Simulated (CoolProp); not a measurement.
The fluid at 357.66 K and 5.05 MPa is throttled through a valve to 1.01 MPa with no heat exchange. The same conditions are run with several fluids, on thermodynamics alone (safety and materials aside).

Model: reference Helmholtz-energy equation of state of each fluid (tetrahydrofuran: Fiedler 2023; neopentane: Lemmon 2006; R124: de Vries 1995; cyclohexane: Zhou 2014; R1234ze(Z): Akasaka 2019), in CoolProp.

| fluid | temperature change (K) | final phase | final density (kg/m³) |
|---|---|---|---|
| tetrahydrofuran | +1.2 | liquid | 813 |
| neopentane | +0.1 | liquid | 510 |
| R124 | -24.0 | two-phase, vapour fraction 0.238 | 228 |
| cyclohexane | +1.3 | liquid | 715 |
| R1234ze(Z) | -0.5 | liquid | 1040 |
